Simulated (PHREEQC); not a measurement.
0.067 g of hydrous ferric oxide (600 m²/g; 0.2 weak and 0.005 strong sites per Fe, Dzombak-Morel constants, diffuse double layer) in 1 kg of water with 0.001 mol/kgw of an inert sodium salt and 0.0049 mmol/kgw CuSO4, at 25 °C; the pH is set by adding NaOH or the inert anion's acid. Oxygen is held at 0.21 atm. No CO2 enters from the air. Precipitation was switched off in this run.

All values are PHREEQC results (ion-association model, wateq4f.dat), not measurements.

| pH | S sorbed (%) | Cu sorbed (%) | surface charge σ (C/m²) | surface potential ψ (mV) |
|---|---|---|---|---|
| 4 | 100.0 | 0.6 | 0.109 | 206 |
| 4.5 | 99.9 | 4.2 | 0.072 | 186 |
| 5 | 99.6 | 22.6 | 0.046 | 164 |
| 5.5 | 97.4 | 61.3 | 0.029 | 141 |
| 6.5 | 45.9 | 98.5 | 0.011 | 92 |
| 7 | 10.4 | 99.6 | 0.006 | 67 |
| 7.5 | 1.3 | 99.7 | 0.003 | 39 |
| 8 | 0.1 | 99.7 | 0.001 | 10 |
| 8.5 | 0.0 | 99.7 | -0.001 | -19 |
| 9 | 0.0 | 99.7 | -0.004 | -48 |
| 9.5 | 0.0 | 99.7 | -0.008 | -76 |
| 10.5 | 0.0 | 99.6 | -0.027 | -130 |
| 11 | 0.0 | 99.4 | -0.051 | -152 |
| 11.5 | 0.0 | 98.9 | -0.102 | -168 |
| 12 | 0.0 | 95.8 | -0.191 | -174 |

The database's constant for dissolved Cu(OH)2 is higher than later reviews accept.
